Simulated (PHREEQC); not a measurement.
Part of a PHREEQC output (ion-association model, wateq4f.dat) (species under 1e-09 mol/kgw left out):

```
Initial solution 1.

-----------------------------Solution composition------------------------------

	Elements           Molality       Moles

	F                 8.855e-02   8.855e-02
	N(-3)             2.600e-04   2.600e-04
	Na                7.700e-04   7.700e-04
	S(6)              2.400e-04   2.400e-04
	Si                1.300e-04   1.300e-04

----------------------------Description of solution----------------------------

                                       pH  =   2.354      Charge balance
                                       pe  =   4.000
                        Activity of water  =   0.998
                 Ionic strength (mol/kgw)  =   6.064e-03
                       Mass of water (kg)  =   1.000e+00
                 Total alkalinity (eq/kg)  =  -8.800e-02
                       Temperature (°C)  =  85.00
                  Electrical balance (eq)  =  -8.021e-14
 Percent error, 100*(Cat-|An|)/(Cat+|An|)  =  -0.00
                               Iterations  =  11
                                  Total H  = 1.111010e+02
                                  Total O  = 5.550718e+01

----------------------------Distribution of species----------------------------

                                               Log       Log       Log    mole V
   Species          Molality    Activity  Molality  Activity     Gamma  cm³/mol

   H+              4.812e-03   4.425e-03    -2.318    -2.354    -0.036      0.00
   H2O             5.551e+01   9.984e-01     1.744    -0.001     0.000     18.60
F             8.855e-02
   HF              7.827e-02   7.838e-02    -1.106    -1.106     0.001     (0)
   F-              3.943e-03   3.586e-03    -2.404    -2.445    -0.041     (0)
   H2F2            1.474e-03   1.476e-03    -2.832    -2.831     0.001     (0)
   HF2-            1.303e-03   1.185e-03    -2.885    -2.926    -0.041     (0)
   SiF6-2          1.300e-04   9.013e-05    -3.886    -4.045    -0.159     (0)
   NaF             1.443e-06   1.445e-06    -5.841    -5.840     0.001     (0)
N(-3)         2.600e-04
   NH4+            2.598e-04   2.365e-04    -3.585    -3.626    -0.041     (0)
   NH4SO4-         2.175e-07   1.984e-07    -6.663    -6.702    -0.040     (0)
   NH3             1.008e-09   1.008e-09    -8.996    -8.996     0.000     (0)
Na            7.700e-04
   Na+             7.682e-04   7.002e-04    -3.115    -3.155    -0.040     (0)
   NaF             1.443e-06   1.445e-06    -5.841    -5.840     0.001     (0)
   NaSO4-          3.434e-07   3.137e-07    -6.464    -6.504    -0.039     (0)
S(6)          2.400e-04
   HSO4-           1.455e-04   1.326e-04    -3.837    -3.877    -0.040     (0)
   SO4-2           9.397e-05   6.512e-05    -4.027    -4.186    -0.159     (0)
   NaSO4-          3.434e-07   3.137e-07    -6.464    -6.504    -0.039     (0)
   NH4SO4-         2.175e-07   1.984e-07    -6.663    -6.702    -0.040     (0)
Si            1.300e-04
   SiF6-2          1.300e-04   9.013e-05    -3.886    -4.045    -0.159     (0)
   H4SiO4          7.192e-09   7.202e-09    -8.143    -8.143     0.001     (0)

------------------------------Saturation indices-------------------------------

  Phase               SI** log IAP   log K(358 K,   1 atm)

  Chalcedony       -5.17     -8.14   -2.97  SiO2
  Cristobalite     -5.23     -8.14   -2.91  SiO2
  H2(g)           -12.71    -16.07   -3.37  H2
  H2O(g)           -0.22     -0.00    0.22  H2O
  Mirabilite      -11.72    -10.50    1.22  Na2SO4:10H2O
  NH3(g)           -9.76     -9.00    0.77  NH3
  O2(g)           -41.00    -44.11   -3.11  O2
  Quartz           -4.90     -8.14   -3.24  SiO2
  Silicagel        -5.67     -8.14   -2.47  SiO2
  SiO2(a)          -5.84     -8.14   -2.30  SiO2
  Thenardite      -10.25    -10.50   -0.25  Na2SO4

**For a gas, SI = log10(fugacity). Fugacity = pressure * phi / 1 atm.
  For ideal gases, phi = 1.
```

Problem. What share of the F does its main species hold, and what mean charge does dissolved F carry?

Solution. HF holds 88 % of the F; over all its species the charge per F is -0.06.

Precipitation was switched off in this run. Constants without temperature data keep their 25 °C values here. SiF6-2 is the database's only silicon fluoride. Rows of some solids may be left out of the saturation table. The pe isn't typed and stays at its default of 4, so the indices of metals, sulfur and redox gases mean little. Solids whose constants lack an enthalpy keep their 25 °C log K in the table.
